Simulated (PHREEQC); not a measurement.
1.8 g of hydrous ferric oxide (600 m²/g; 0.2 weak and 0.005 strong sites per Fe, Dzombak-Morel constants, diffuse double layer) in 1 kg of water with 0.005 mol/kgw of an inert sodium salt and 0.002 mol NaAsO2 and 4.5e-05 mol H3BO3, at 25 °C; the pH is set by adding NaOH or the inert anion's acid. No oxygen is let in. CO2 from the air is kept out. Nothing may precipitate in this run.

Computed with PHREEQC (ion-association model, wateq4f.dat).

```csv
pH,As sorbed (%),B sorbed (%),surface charge σ (C/m²),surface potential ψ (mV)
4,99.3,0.2,0.140,169
4.5,99.6,0.4,0.109,157
5,99.7,0.5,0.080,142
5.5,99.7,0.6,0.056,124
6,99.7,0.6,0.037,104
6.5,99.7,0.6,0.023,…
7,99.7,0.6,…,58
7.5,99.7,0.6,0.007,32
8,99.7,0.6,0.001,6
8.5,99.7,0.5,-0.004,…
9,99.6,0.4,-0.010,…
9.5,99.1,0.2,-0.018,-72
10,97.8,0.1,-0.030,-95
```

Task: Some entries are withheld; supply them.

Result: 
- 6.5, surface potential ψ (mV): 82
- 7, surface charge σ (C/m²): 0.014
- 8.5, surface potential ψ (mV): -21
- 9, surface potential ψ (mV): -47

Complexes and solids missing from the database can't appear.
